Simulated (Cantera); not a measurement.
A perfectly stirred reactor is fed with C2H4 : O2 : N2 = 1 : 3.49 : 13.1 (molar parts), equivalence ratio 0.86, at 5.00 bar; it is adiabatic with a 625 K inlet, and is followed from long to short residence time, starting on the burning branch (τ in s: 0.49, 0.18, 0.065, 0.024, 0.0087, 0.0032, 0.0012, 0.00042, 0.00015, 5.6e-05, 2e-05).

Computed with Cantera and GRI-Mech 3.0 (53 species, 325 reactions). GRI-Mech 3.0 was tuned for natural gas; its chemistry of ethylene as a main component is partial and can be far from experiment.

### Question
Predict: blow-out, bracketed by the residence times tried; x(C2H4) at τ = 0.490 s; x(O2) at τ = 0.490 s; x(OH) at τ = 0.490 s; x(CH2CO) at τ = 0.490 s; x(CH3) at τ = 0.490 s; x(C2H4) at τ = 3.20 ms; x(O2) at τ = 3.20 ms; x(OH) at τ = 3.20 ms; x(CH2CO) at τ = 3.20 ms; x(CH3) at τ = 3.20 ms.

### Answer
```json
{
  "blow_out_bracketed_by_the_residence_times_tried": "burning at 20.0 µs, the shortest tried",
  "x(C2H4) at τ = 0.490 s": "3.82e-8",
  "x(O2) at τ = 0.490 s": "0.0272",
  "x(OH) at τ = 0.490 s": "0.00529",
  "x(CH2CO) at τ = 0.490 s": "8.02e-9",
  "x(CH3) at τ = 0.490 s": "5.88e-9",
  "x(C2H4) at τ = 3.20 ms": "4.96e-6",
  "x(O2) at τ = 3.20 ms": "0.0306",
  "x(OH) at τ = 3.20 ms": "0.00604",
  "x(CH2CO) at τ = 3.20 ms": "1.26e-6",
  "x(CH3) at τ = 3.20 ms": "7.79e-7"
}
```
